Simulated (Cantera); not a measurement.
Predominance diagram of Cu at 702 °C against the partial pressures of O2 and H2O (log10, bar). Source: NASA polynomial tables (part measured, part estimated), evaluated in Cantera. Candidates: Cu(s), CuO(s), Cu(OH)2(s), Cu2O(s). Only these pure phases compete in this equilibrium. 

Task: Which phase is stable at these pairs, and which metal-bearing vapour leads over it? (-5.5, -16.8); (-29.2, -14.7); (-21.9, -18.9); (-5.5, -14.7); (-21.9, -16.8); (-12.8, -21); (-7.3, 0)

Result: 
| log p(O2) | log p(H2O) | phase | chief vapour | log p (bar) |
|---|---|---|---|---|
| -5.5 | -16.8 | Cu2O(s) | Cu | -12.5 |
| -29.2 | -14.7 | Cu(s) | Cu | -11.3 |
| -21.9 | -18.9 | Cu(s) | Cu | -11.3 |
| -5.5 | -14.7 | Cu2O(s) | Cu | -12.5 |
| -21.9 | -16.8 | Cu(s) | Cu | -11.3 |
| -12.8 | -21 | Cu(s) | Cu | -11.3 |
| -7.3 | 0 | Cu2O(s) | Cu | -12.0 |
